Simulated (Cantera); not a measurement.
Input (Python, Cantera) and output of one run.

```python
import numpy as np
import cantera as ct

gas_names = """
    H HO2 H2 H2O H2O2 O OH O2 O3 Si SiH SiH2 SiH3 SiH4 SiO SiO2 Si2 Si3
""".split()
cond_names = """
    H2O(s) H2O(L) Si(cr) Si(L) SiO2(Lqz) SiO2(hqz) SiO2(L)
""".split()


# ... load() reads the species with a 1 bar reference pressure and builds the phases ...
atoms = {
    'Si': {'Si': 1},
    'O2': {'O': 2},
    'H2': {'H': 2},
}
top_T = {}  # K; cautious upper limits of use, not melting points


# ... equilibrate(T, P, feed) seeds the gas with the atoms and calls Mixture.equilibrate('TP', solver="vcs", rtol=1e-11, max_steps=5000) ...
results = []
P = 133.322  # Pa
for T in [1050, 1125, 1200, 1275, 1350, 1425, 1500, 1575, 1650, 1725]:
    for m in [0.095, 0.14, 0.19, 0.28, 0.39, 0.56, 0.79, 1.1, 1.6, 2.3]:
        feed = {'Si': 1, 'O2': m, 'H2': 5.8}  # mol
        mix = equilibrate(T, P, feed)
        results.append((T, P, feed, dict(zip(mix.species_names, mix.species_moles))))

for T, P, feed, n in results:
    print(f"{T:7g} {feed['O2']:10.4g}  " + (" + ".join(c for c in cond_names if n.get(c, 0) > 1e-12) or "gas only"))
```

Output:

```
   1050      0.095  Si(cr) + SiO2(hqz)
   1050       0.14  Si(cr) + SiO2(hqz)
   1050       0.19  Si(cr) + SiO2(hqz)
   1050       0.28  Si(cr) + SiO2(hqz)
   1050       0.39  Si(cr) + SiO2(hqz)
   1050       0.56  Si(cr) + SiO2(hqz)
   1050       0.79  Si(cr) + SiO2(hqz)
   1050        1.1  SiO2(hqz)
   1050        1.6  SiO2(hqz)
   1050        2.3  SiO2(hqz)
   1125      0.095  Si(cr) + SiO2(hqz)
   1125       0.14  Si(cr) + SiO2(hqz)
   1125       0.19  Si(cr) + SiO2(hqz)
   1125       0.28  Si(cr) + SiO2(hqz)
   1125       0.39  Si(cr) + SiO2(hqz)
   1125       0.56  Si(cr) + SiO2(hqz)
   1125       0.79  Si(cr) + SiO2(hqz)
   1125        1.1  SiO2(hqz)
   1125        1.6  SiO2(hqz)
   1125        2.3  SiO2(hqz)
   1200      0.095  Si(cr) + SiO2(hqz)
   1200       0.14  Si(cr) + SiO2(hqz)
   1200       0.19  Si(cr) + SiO2(hqz)
   1200       0.28  Si(cr) + SiO2(hqz)
   1200       0.39  Si(cr) + SiO2(hqz)
   1200       0.56  Si(cr) + SiO2(hqz)
   1200       0.79  Si(cr) + SiO2(hqz)
   1200        1.1  SiO2(hqz)
   1200        1.6  SiO2(hqz)
   1200        2.3  SiO2(hqz)
   1275      0.095  Si(cr) + SiO2(hqz)
   1275       0.14  Si(cr) + SiO2(hqz)
   1275       0.19  Si(cr) + SiO2(hqz)
   1275       0.28  Si(cr) + SiO2(hqz)
   1275       0.39  Si(cr) + SiO2(hqz)
   1275       0.56  Si(cr) + SiO2(hqz)
   1275       0.79  Si(cr) + SiO2(hqz)
   1275        1.1  SiO2(hqz)
   1275        1.6  SiO2(hqz)
   1275        2.3  SiO2(hqz)
   1350      0.095  Si(cr) + SiO2(hqz)
   1350       0.14  Si(cr) + SiO2(hqz)
   1350       0.19  Si(cr) + SiO2(hqz)
   1350       0.28  Si(cr) + SiO2(hqz)
   1350       0.39  Si(cr) + SiO2(hqz)
   1350       0.56  Si(cr) + SiO2(hqz)
   1350       0.79  Si(cr) + SiO2(hqz)
   1350        1.1  SiO2(hqz)
   1350        1.6  SiO2(hqz)
   1350        2.3  SiO2(hqz)
   1425      0.095  Si(cr)
   1425       0.14  Si(cr)
   1425       0.19  Si(cr)
   1425       0.28  Si(cr)
   1425       0.39  Si(cr) + SiO2(hqz)
   1425       0.56  Si(cr) + SiO2(hqz)
   1425       0.79  SiO2(hqz)
   1425        1.1  SiO2(hqz)
   1425        1.6  SiO2(hqz)
   1425        2.3  SiO2(hqz)
   1500      0.095  Si(cr)
   1500       0.14  Si(cr)
   1500       0.19  Si(cr)
   1500       0.28  Si(cr)
   1500       0.39  Si(cr)
   1500       0.56  SiO2(hqz)
   1500       0.79  SiO2(hqz)
   1500        1.1  SiO2(hqz)
   1500        1.6  SiO2(hqz)
   1500        2.3  SiO2(hqz)
   1575      0.095  Si(cr)
   1575       0.14  Si(cr)
   1575       0.19  Si(cr)
   1575       0.28  Si(cr)
   1575       0.39  Si(cr)
   1575       0.56  SiO2(hqz)
   1575       0.79  SiO2(hqz)
   1575        1.1  SiO2(hqz)
   1575        1.6  SiO2(hqz)
   1575        2.3  SiO2(hqz)
   1650      0.095  Si(cr)
   1650       0.14  Si(cr)
   1650       0.19  Si(cr)
   1650       0.28  Si(cr)
   1650       0.39  Si(cr)
   1650       0.56  SiO2(hqz)
   1650       0.79  SiO2(hqz)
   1650        1.1  SiO2(hqz)
   1650        1.6  SiO2(hqz)
   1650        2.3  SiO2(hqz)
   1725      0.095  Si(L)
   1725       0.14  Si(L)
   1725       0.19  Si(L)
   1725       0.28  Si(L)
   1725       0.39  Si(L)
   1725       0.56  SiO2(L)
   1725       0.79  SiO2(L)
   1725        1.1  SiO2(L)
   1725        1.6  SiO2(L)
   1725        2.3  SiO2(L)
```

Cantera equilibrium calculation (NASA polynomials, part measured and part estimated; ideal gas, pure solids and liquids). Mutual solubility and eutectic melting of coexisting phases are not modelled. The tables hold silica as quartz up to 1696 K and as liquid above; real silica turns to tridymite and cristobalite and melts near 1996 K.
